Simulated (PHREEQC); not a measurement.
PHREEQC input (ion-association model, phreeqc.dat):

```
SOLUTION_MASTER_SPECIES
  Amm  AmmH+  0  AmmH  17.031  # ammonia with no redox link, constants of NH4+
SOLUTION_SPECIES
  AmmH+ = AmmH+
    -log_k 0
    -gamma 2.5 0
    -dw 1.98e-9
  AmmH+ = Amm + H+
    -log_k -9.252
    -delta_h 12.48 kcal
    -analytic 0.6322 -0.001225 -2835.76
    -dw 2.28e-9
  AmmH+ + SO4-2 = AmmHSO4-
    -log_k 1.11
PHASES
  Amm(g)
    Amm = Amm
    -log_k 1.7966
    -analytic -18.758 3.3670e-4 2.5113e3 4.8619 39.192
    -T_c 405.6
    -P_c 111.3
    -Omega 0.25
EXCHANGE_SPECIES
  AmmH+ + X- = AmmHX
    -log_k 0.6
    -gamma 2.5 0
    -delta_h -2.4
SOLUTION 1
  temp 20
  units mol/kgw
  pH 7 charge
  P 0.0209
  K 0.0589
  Cl 0.024
SOLUTION 2
  temp 20
  units mol/kgw
  pH 7 charge
  Cl 0.066
  Amm 0.066
  C(4) 0.00078
  Na 0.00156
END
SELECTED_OUTPUT 1
  -reset false
  -pH true
  -pe true
  -ionic_strength true
  -water true
  -totals Amm C Cl K Na P C(-4) C(4)
  -molalities H+ Na+ K+ Cl- CO3-2 PO4-3 OH- O2 HCO3- CO2
    (CO2)2 HPO4-2 H2PO4- H3PO4 NaOH NaCO3- NaHCO3 NaHPO4- KHPO4- AmmH+
    Amm
  -equilibrium_phases Halite Sylvite
PRINT
  -reset false
MIX 1
  1 1
  2 0
EQUILIBRIUM_PHASES 1
  Halite 0 0
  Sylvite 0 0
  O2(g) -0.68 10
END
# ... the last block is repeated for the other 20 points of share of solution B
```

Selected output (columns that matter, 13 of 21 rows; share of solution B added in front):

```
share of solution B	pH	mu	Amm	C	Cl	K	Na	P	m_H+	m_Na+	m_K+	m_Cl-	m_OH-	m_HCO3-
0	7.2223	0.071654	0	0	0.024	0.0589	0	0.0209	7.1348e-08	0	0.058277	0.024	1.4471e-07	0
0.1	7.23	0.071361	0.0066	7.8e-05	0.0282	0.05301	0.000156	0.01881	7.0081e-08	0.00015446	0.0525	0.0282	1.4723e-07	6.998e-05
0.15	7.2343	0.071206	0.0099	0.000117	0.0303	0.050065	0.000234	0.017765	6.9385e-08	0.00023181	0.049607	0.0303	1.4866e-07	0.00010507
0.25	7.244	0.070877	0.0165	0.000195	0.0345	0.044175	0.00039	0.015675	6.7836e-08	0.00038673	0.043814	0.0345	1.5195e-07	0.00017548
0.35	7.2557	0.070522	0.0231	0.000273	0.0387	0.038285	0.000546	0.013585	6.6015e-08	0.00054195	0.03801	0.0387	1.5602e-07	0.00024629
0.4	7.2626	0.070333	0.0264	0.000312	0.0408	0.03534	0.000624	0.01254	6.497e-08	0.00061969	0.035104	0.0408	1.5847e-07	0.00028188
0.5	7.2791	0.069934	0.033	0.00039	0.045	0.02945	0.00078	0.01045	6.2516e-08	0.00077539	0.029283	0.045	1.6455e-07	0.00035356
0.6	7.3014	0.069499	0.0396	0.000468	0.0492	0.02356	0.000936	0.00836	5.9373e-08	0.00093143	0.023451	0.0492	1.731e-07	0.00042615
0.65	7.3158	0.069265	0.0429	0.000507	0.0513	0.020615	0.001014	0.007315	5.7429e-08	0.0010096	0.02053	0.0513	1.7887e-07	0.00046294
0.75	7.3553	0.068751	0.0495	0.000585	0.0555	0.014725	0.00117	0.005225	5.2421e-08	0.0011662	0.01468	0.0555	1.9575e-07	0.000538
0.85	7.4201	0.068138	0.0561	0.000663	0.0597	0.008835	0.001326	0.003135	4.5136e-08	0.0013231	0.0088182	0.0597	2.2705e-07	0.00061619
0.9	7.4689	0.067762	0.0594	0.000702	0.0618	0.00589	0.001404	0.00209	4.0329e-08	0.0014018	0.0058823	0.0618	2.5391e-07	0.00065701
1	7.6105	0.06675	0.066	0.00078	0.066	0	0.00156	0	2.9086e-08	0.0015595	0	0.066	3.5131e-07	0.00074198
```

Species that the database lacks are ignored.
